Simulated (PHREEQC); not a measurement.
PHREEQC input (ion-association model, phreeqc.dat):

```
SOLUTION 1
  temp 20
  units mg/kgw
  pH 2.95
  pe 11.5
  Na 328
  K 34.1
  Ca 127
  Mg 43.6
  Cl 56.6
  S(6) 1250 as SO4
  Zn 1.42
  Pb 13.4
END
```

Output (species under 1e-08 mol/kgw left out):

```
Initial solution 1.

-----------------------------Solution composition------------------------------

	Elements           Molality       Moles

	Ca                3.169e-03   3.169e-03
	Cl                1.596e-03   1.596e-03
	K                 8.721e-04   8.721e-04
	Mg                1.793e-03   1.793e-03
	Na                1.427e-02   1.427e-02
	Pb                6.467e-05   6.467e-05
	S(6)              1.301e-02   1.301e-02
	Zn                2.172e-05   2.172e-05

----------------------------Description of solution----------------------------

                                       pH  =   2.950
                                       pe  =  11.500
    Specific Conductance (µS/cm,  20°C)  = 2504
                        Density (g/cm³)  =   0.99991
                               Volume (L)  =   1.00194
                        Activity of water  =   0.999
                 Ionic strength (mol/kgw)  =   3.672e-02
                       Mass of water (kg)  =   1.000e+00
                 Total alkalinity (eq/kg)  =  -1.912e-03
                       Temperature (°C)  =  20.00
                  Electrical balance (eq)  =  -4.731e-04
 Percent error, 100*(Cat-|An|)/(Cat+|An|)  =  -1.03
                               Iterations  =   5
                                  Total H  = 1.110143e+02
                                  Total O  = 5.555827e+01

----------------------------Distribution of species----------------------------

                                               Log       Log       Log    mole V
   Species          Molality    Activity  Molality  Activity     Gamma  cm³/mol

   H+              1.294e-03   1.122e-03    -2.888    -2.950    -0.062      0.00
   H2O             5.551e+01   9.994e-01     1.744    -0.000     0.000     18.05
Ca            3.169e-03
   Ca+2            2.171e-03   1.116e-03    -2.663    -2.952    -0.289    -17.78
   CaSO4           9.892e-04   9.976e-04    -3.005    -3.001     0.004      7.30
   CaHSO4+         8.178e-06   6.869e-06    -5.087    -5.163    -0.076     (0)
Cl            1.596e-03
   Cl-             1.596e-03   1.332e-03    -2.797    -2.875    -0.078     18.05
   PbCl+           7.008e-07   5.886e-07    -6.154    -6.230    -0.076      7.85
   ZnCl+           2.291e-08   1.917e-08    -7.640    -7.717    -0.077    -19.20
K             8.721e-04
   K+              8.442e-04   7.039e-04    -3.074    -3.152    -0.079      8.97
   KSO4-           2.792e-05   2.363e-05    -4.554    -4.626    -0.072     34.11
Mg            1.793e-03
   Mg+2            1.151e-03   6.031e-04    -2.939    -3.220    -0.281    -21.22
   MgSO4           6.421e-04   6.475e-04    -3.192    -3.189     0.004      5.63
Na            1.427e-02
   Na+             1.392e-02   1.173e-02    -1.856    -1.931    -0.074     -1.53
   NaSO4-          3.512e-04   2.973e-04    -3.454    -3.527    -0.072     15.26
Pb            6.467e-05
   PbSO4           3.665e-05   3.696e-05    -4.436    -4.432     0.004     (0)
   Pb+2            2.529e-05   1.259e-05    -4.597    -4.900    -0.303    -15.06
   Pb(SO4)2-2      2.035e-06   1.013e-06    -5.691    -5.995    -0.303     (0)
   PbCl+           7.008e-07   5.886e-07    -6.154    -6.230    -0.076      7.85
S(6)          1.301e-02
   SO4-2           1.033e-02   5.221e-03    -1.986    -2.282    -0.296     14.37
   CaSO4           9.892e-04   9.976e-04    -3.005    -3.001     0.004      7.30
   MgSO4           6.421e-04   6.475e-04    -3.192    -3.189     0.004      5.63
   HSO4-           6.094e-04   5.119e-04    -3.215    -3.291    -0.076     40.05
   NaSO4-          3.512e-04   2.973e-04    -3.454    -3.527    -0.072     15.26
   PbSO4           3.665e-05   3.696e-05    -4.436    -4.432     0.004     (0)
   KSO4-           2.792e-05   2.363e-05    -4.554    -4.626    -0.072     34.11
   CaHSO4+         8.178e-06   6.869e-06    -5.087    -5.163    -0.076     (0)
   ZnSO4           7.807e-06   7.873e-06    -5.108    -5.104     0.004     22.58
   Pb(SO4)2-2      2.035e-06   1.013e-06    -5.691    -5.995    -0.303     (0)
   Zn(SO4)2-2      6.982e-07   3.475e-07    -6.156    -6.459    -0.303    -16.77
Zn            2.172e-05
   Zn+2            1.319e-05   6.689e-06    -4.880    -5.175    -0.295    -24.59
   ZnSO4           7.807e-06   7.873e-06    -5.108    -5.104     0.004     22.58
   Zn(SO4)2-2      6.982e-07   3.475e-07    -6.156    -6.459    -0.303    -16.77
   ZnCl+           2.291e-08   1.917e-08    -7.640    -7.717    -0.077    -19.20

------------------------------Saturation indices-------------------------------

  Phase               SI** log IAP   log K(293 K,   1 atm)

  Anglesite         0.63     -7.18   -7.82  PbSO4
  Gypsum           -0.65     -5.23   -4.58  CaSO4:2H2O
  H2(g)           -28.94    -32.03   -3.09  H2
  H2O(g)           -1.63     -0.00    1.63  H2O
  Halite           -6.37     -4.81    1.57  NaCl
  O2(g)           -27.11    -29.97   -2.85  O2
  Pb(OH)2          -7.33      1.00    8.32  Pb(OH)2
  Sylvite          -6.90     -6.03    0.87  KCl
  Zn(OH)2(e)      -10.78      0.72   11.50  Zn(OH)2

**For a gas, SI = log10(fugacity). Fugacity = pressure * phi / 1 atm.
  For ideal gases, phi = 1.
```

No solid was allowed to form. Examples of supersaturated solids here: Anglesite. Others may be too. Rows of some solids may be left out of the saturation table.
